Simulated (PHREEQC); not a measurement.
PHREEQC input (ion-association model, phreeqc.dat):

```
SOLUTION 1
  temp 65
  units mmol/kgw
  pH 7 charge
  C(4) 2
  K 40
  P 19
  Cl 4.4
  Na 4.4
END
```

Output (species under 1e-12 mol/kgw left out):

```
Initial solution 1.

-----------------------------Solution composition------------------------------

	Elements           Molality       Moles

	C(4)              2.000e-03   2.000e-03
	Cl                4.400e-03   4.400e-03
	K                 4.000e-02   4.000e-02
	Na                4.400e-03   4.400e-03
	P                 1.900e-02   1.900e-02

----------------------------Description of solution----------------------------

                                       pH  =   8.686      Charge balance
                                       pe  =   4.000
    Specific Conductance (µS/cm,  65°C)  = 9040
                        Density (g/cm³)  =   0.98361
                               Volume (L)  =   1.02049
                        Activity of water  =   0.999
                 Ionic strength (mol/kgw)  =   6.207e-02
                       Mass of water (kg)  =   1.000e+00
                 Total alkalinity (eq/kg)  =   2.100e-02
                       Total CO2 (mol/kg)  =   2.000e-03
                       Temperature (°C)  =  65.00
                  Electrical balance (eq)  =  -2.465e-12
 Percent error, 100*(Cat-|An|)/(Cat+|An|)  =  -0.00
                               Iterations  =   8
                                  Total H  = 1.110336e+02
                                  Total O  = 5.558829e+01

----------------------------Distribution of species----------------------------

                                               Log       Log       Log    mole V
   Species          Molality    Activity  Molality  Activity     Gamma  cm³/mol

   OH-             7.784e-05   6.093e-05    -4.109    -4.215    -0.106     -3.71
   H+              2.468e-09   2.060e-09    -8.608    -8.686    -0.078      0.00
   H2O             5.551e+01   9.988e-01     1.744    -0.001     0.000     18.37
C(4)          2.000e-03
   HCO3-           1.840e-03   1.480e-03    -2.735    -2.830    -0.095     26.16
   CO3-2           1.262e-04   5.273e-05    -3.899    -4.278    -0.379     -5.65
   NaCO3-          2.520e-05   2.003e-05    -4.599    -4.698    -0.100      0.39
   CO2             5.973e-06   6.059e-06    -5.224    -5.218     0.006     36.47
   NaHCO3          2.314e-06   2.347e-06    -5.636    -5.629     0.006      1.80
   (CO2)2          1.902e-12   1.930e-12   -11.721   -11.715     0.006     72.95
Cl            4.400e-03
   Cl-             4.400e-03   3.459e-03    -2.357    -2.461    -0.104     18.21
K             4.000e-02
   K+              3.944e-02   3.094e-02    -1.404    -1.509    -0.105     10.02
   KHPO4-          5.560e-04   4.471e-04    -3.255    -3.350    -0.095     36.36
Na            4.400e-03
   Na+             4.311e-03   3.444e-03    -2.365    -2.463    -0.097      0.11
   NaHPO4-         6.190e-05   4.977e-05    -4.208    -4.303    -0.095     39.43
   NaCO3-          2.520e-05   2.003e-05    -4.599    -4.698    -0.100      0.39
   NaHCO3          2.314e-06   2.347e-06    -5.636    -5.629     0.006      1.80
P             1.900e-02
   HPO4-2          1.810e-02   7.410e-03    -1.742    -2.130    -0.388      5.44
   KHPO4-          5.560e-04   4.471e-04    -3.255    -3.350    -0.095     36.36
   H2PO4-          2.510e-04   2.018e-04    -3.600    -3.695    -0.095     32.39
   NaHPO4-         6.190e-05   4.977e-05    -4.208    -4.303    -0.095     39.43
   PO4-3           2.776e-05   3.281e-06    -4.557    -5.484    -0.927    -25.65
   H3PO4           9.189e-11   9.322e-11   -10.037   -10.031     0.006     48.79

------------------------------Saturation indices-------------------------------

  Phase               SI** log IAP   log K(338 K,   1 atm)

  CO2(g)           -3.40     -5.22   -1.82  CO2
  H2(g)           -25.54    -28.67   -3.14  H2
  H2O(g)           -0.61     -0.00    0.61  H2O
  Halite           -6.52     -4.92    1.60  NaCl
  O2(g)           -20.57    -23.65   -3.08  O2
  Sylvite          -5.05     -3.97    1.08  KCl

**For a gas, SI = log10(fugacity). Fugacity = pressure * phi / 1 atm.
  For ideal gases, phi = 1.
```

This is a speciation only: nothing precipitates in the calculation. Away from 25 °C the constants follow the database's enthalpies or fits; those with neither stay at their 25 °C values. Rows of some solids may be left out of the saturation table. The pe isn't typed and stays at its default of 4, so the indices of metals, sulfur and redox gases mean little. Solids whose constants lack an enthalpy keep their 25 °C log K in the table.
